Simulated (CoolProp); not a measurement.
A single-stage vapour-compression cycle with the fluid: evaporating at 287.15 K (dew point), condensing at 353.15 K (bubble point), superheat 5 K, subcooling 8 K, compressor efficiency 0.85, no pressure losses. The same conditions are run with several fluids, on thermodynamics alone (safety and materials aside).

Model: reference Helmholtz-energy equation of state of each fluid (n-perfluorohexane: Gao 2022; propyne: Polt 1992; vinyl chloride: Thol 2022; 1-butene: Lemmon 2005; R123: Younglove 1994; R124: de Vries 1995), in CoolProp. The equations of Platzer and Polt are older, rougher fits.

Rank n-perfluorohexane, propyne, vinyl chloride, 1-butene, R123, R124 by cooling COP, highest first.

vinyl chloride (2.99), R123 (2.95), propyne (2.89), 1-butene (2.81), R124 (2.58), n-perfluorohexane (2.05)

| fluid | pressure ratio | discharge temperature (K) | refrigerating effect (kJ/kg) | volumetric capacity (kJ/m³) |
|---|---|---|---|---|
| n-perfluorohexane | 11.7 | 353.1 | 37.5 | 94.1 |
| propyne | 5.36 | 384.1 | 340 | 2560 |
| vinyl chloride | 5.54 | 394.5 | 245 | 1870 |
| 1-butene | 5.69 | 360.9 | 239 | 1240 |
| R123 | 8.20 | 358.8 | 119 | 458 |
| R124 | 5.87 | 358.0 | 87.7 | 1440 |

The compression ends wet for: n-perfluorohexane.
